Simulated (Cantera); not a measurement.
Input (Python, Cantera) and output of one run.

```python
import numpy as np
import cantera as ct

gas_names = """
    C CN CO CO2 C2 CCN CNC C2N2 C2O C3 C3O2 C4 C4N2 C5 N NCO NO NO2 NO3 N2 N2O O O2 O3 Si SiC SiC2 SiN
    SiO SiO2 Si2 Si2C Si2N Si3
""".split()
cond_names = """
    C(gr) Si(cr) Si(L) SiC(b) SiO2(Lqz) SiO2(hqz) SiO2(L) Si2N2O(s) Si3N4(a)
""".split()


# ... load() reads the species with a 1 bar reference pressure and builds the phases ...
atoms = {
    'SiC': {'Si': 1, 'C': 1},
    'CO2': {'C': 1, 'O': 2},
    'N2': {'N': 2},
}
top_T = {'C(gr)': 4500, 'SiC(b)': 3050, 'Si2N2O(s)': 2100, 'Si3N4(a)': 2400}  # K; cautious upper limits of use, not melting points


# ... equilibrate(T, P, feed) seeds the gas with the atoms and calls Mixture.equilibrate('TP', solver="vcs", rtol=1e-11, max_steps=5000) ...
results = []
feed = {'SiC': 1, 'CO2': 0.82, 'N2': 91}  # mol
P = 100000  # Pa
for T in [1623, 1673, 1723, 1773, 1823, 1873, 1923, 1973, 2023, 2073, 2123, 2173, 2223, 2273]:
    mix = equilibrate(T, P, feed)
    results.append((T, P, feed, dict(zip(mix.species_names, mix.species_moles))))

top = {s: max(r[3][s] / sum(r[3][g] for g in gas_names) for r in results) for s in gas_names}
cols = sorted((s for s in top if top[s] > 0.0001), key=lambda s: -top[s])[:6]
seen = [c for c in cond_names if any(r[3].get(c, 0) > 1e-12 for r in results)]
print("log10 of partial pressures in bar; condensed amounts in mol")
print(f"{'T/K':>10s}" + "".join(f"{s[:9]:>10s}" for s in cols + seen))
for T, P, feed, n in results:
    ng = sum(n[g] for g in gas_names)
    print(f"{T:10.4g}" + "".join(f"{np.log10(max(n[s] / ng * P / 1e5, 1e-99)):10.3f}" for s in cols)
          + "".join(f"{n.get(c, 0):10.4g}" for c in seen))
```

Result:

```
log10 of partial pressures in bar; condensed amounts in mol
       T/K        N2        CO       SiO        Si     C(gr)    SiC(b) Si2N2O(s)
      1623    -0.005    -1.905    -5.338    -9.682    0.6802         0    0.4998
      1673    -0.005    -1.905    -4.942    -8.864    0.6805         0    0.4995
      1723    -0.005    -1.906    -4.570    -8.094    0.6812         0    0.4988
      1773    -0.005    -1.906    -4.220    -7.368    0.6827         0    0.4972
      1823    -0.007    -1.830    -3.781    -6.790         0    0.4584    0.2632
      1873    -0.007    -1.833    -3.385    -6.226         0    0.4659     0.248
      1923    -0.007    -1.839    -3.012    -5.691         0    0.4832    0.2134
      1973    -0.007    -1.852    -2.660    -5.181         0    0.5204    0.1383
      2023    -0.008    -1.876    -2.355    -4.705         0    0.5886         0
      2073    -0.008    -1.876    -2.357    -4.410         0    0.5872         0
      2123    -0.008    -1.875    -2.359    -4.129         0    0.5846         0
      2173    -0.008    -1.874    -2.364    -3.863         0      0.58         0
      2223    -0.008    -1.871    -2.371    -3.612         0    0.5721         0
      2273    -0.008    -1.868    -2.384    -3.375         0    0.5587         0
```

Equilibrium computed with Cantera from the NASA thermochemical tables; the gas is ideal and each condensed phase is pure. Mutual solubility and eutectic melting of coexisting phases are not modelled. The tables' values for SiN are old estimates; treat these amounts as uncertain.
